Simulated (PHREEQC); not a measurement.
Predominance of As at 10 °C: total As 8e-06 mol/kgw, C(4) 0.00038, in an inert sodium salt; pH is set by adding NaOH or an inert acid, and the ionic strength runs from 0.0022 to 0.12 mol/kgw over the map. No CO2 enters from the air. The second axis is pe, inside the stability field of water, with full redox equilibrium; C(-4) is shut off. Solids allowed: Arsenolite, As_native. Others were left out.  Each point names the form that holds most of the As.

The numbers come from PHREEQC with the ion-association model, wateq4f.dat.

At pe = 0.5, how does the predominant form change with pH (grid from 1 to 13, step 1)?

As_native (solid) at pH 1 to 2; H3AsO3 (aq) at pH 3 to 7; HAsO4-2 at pH 8 to 11; AsO4-3 at pH 12 to 13.

At pe = 12.5, how does the predominant form change with pH (grid from 1 to 8, step 1)?

H3AsO4 (aq) at pH 1 to 2; H2AsO4- at pH 3 to 7; HAsO4-2 at pH 8.

Phases and species missing from the database can't appear, and slow reactions may keep a real system off this map. At this temperature some constants are extrapolated from 25 °C, and those without enthalpy data are left unchanged.
